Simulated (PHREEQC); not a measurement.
Part of a PHREEQC output (ion-association model, wateq4f.dat) (species under 1e-09 mol/kgw left out):

```
Initial solution 1.

-----------------------------Solution composition------------------------------

	Elements           Molality       Moles

	Cl                1.691e-01   1.691e-01
	K                 2.200e-02   2.200e-02
	Ni                7.300e-02   7.300e-02

----------------------------Description of solution----------------------------

                                       pH  =   3.058      Charge balance
                                       pe  =   4.000
                        Activity of water  =   0.996
                 Ionic strength (mol/kgw)  =   2.212e-01
                       Mass of water (kg)  =   1.000e+00
                 Total alkalinity (eq/kg)  =  -1.100e-03
                       Temperature (°C)  =  20.00
                  Electrical balance (eq)  =   1.198e-14
 Percent error, 100*(Cat-|An|)/(Cat+|An|)  =   0.00
                               Iterations  =   6
                                  Total H  = 1.110135e+02
                                  Total O  = 5.550622e+01

----------------------------Distribution of species----------------------------

                                               Log       Log       Log    mole V
   Species          Molality    Activity  Molality  Activity     Gamma  cm³/mol

   H+              1.100e-03   8.745e-04    -2.959    -3.058    -0.100      0.00
   H2O             5.551e+01   9.957e-01     1.744    -0.002     0.000     18.05
Cl            1.691e-01
   Cl-             1.576e-01   1.113e-01    -0.802    -0.954    -0.151     (0)
   NiCl+           7.328e-03   5.455e-03    -2.135    -2.263    -0.128     (0)
   NiCl2           2.094e-03   2.203e-03    -2.679    -2.657     0.022     (0)
K             2.200e-02
   K+              2.200e-02   1.553e-02    -1.658    -1.809    -0.151     (0)
Ni            7.300e-02
   Ni+2            6.358e-02   1.952e-02    -1.197    -1.710    -0.513     (0)
   NiCl+           7.328e-03   5.455e-03    -2.135    -2.263    -0.128     (0)
   NiCl2           2.094e-03   2.203e-03    -2.679    -2.657     0.022     (0)
   NiOH+           2.882e-09   2.146e-09    -8.540    -8.668    -0.128     (0)

------------------------------Saturation indices-------------------------------

  Phase               SI** log IAP   log K(293 K,   1 atm)

  Bunsenite        -8.34      4.41   12.75  NiO
  H2(g)           -14.12    -17.24   -3.13  H2
  H2O(g)           -1.64     -0.00    1.64  H2O
  Ni(OH)2          -6.02      4.40   10.42  Ni(OH)2
  O2(g)           -56.68    -59.54   -2.85  O2

**For a gas, SI = log10(fugacity). Fugacity = pressure * phi / 1 atm.
  For ideal gases, phi = 1.
```

What share of the Ni does its main species hold, and what mean charge does dissolved Ni carry?

Ni+2 holds 87 % of the Ni; over all its species the charge per Ni is 1.84.

This is a speciation only: nothing precipitates in the calculation. Species that the database lacks are ignored. Rows of some solids may be left out of the saturation table. The pe isn't typed and stays at its default of 4, so the indices of metals, sulfur and redox gases mean little.
